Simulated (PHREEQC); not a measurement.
A solution holds 2.5 mmol/kgw Cu(NO3)2, 2 mmol/kgw HNO3, 0.17 mmol/kgw Na2SO4 and 0.11 mmol/kgw Fe2(SO4)3, at 20 °C. Closed to the air; pH follows from the charge balance.

The numbers come from PHREEQC with the ion-association model, wateq4f.dat.

Give the saturation index SI = log(IAP/K) of Chalcanthite (CuSO4:5H2O), Jarosite-Na (NaFe3(SO4)2(OH)6), Fe(OH)3(a) (Fe(OH)3), Hematite (Fe2O3), Tenorite (CuO), before anything precipitates. Which could form?

Chalcanthite -3.79; Jarosite-Na -3.50; Fe(OH)3(a) -1.33; Hematite +10.74; Tenorite -5.15. Supersaturated: Hematite. (pH 2.72.)

A positive SI says that a solid can form, not how fast.
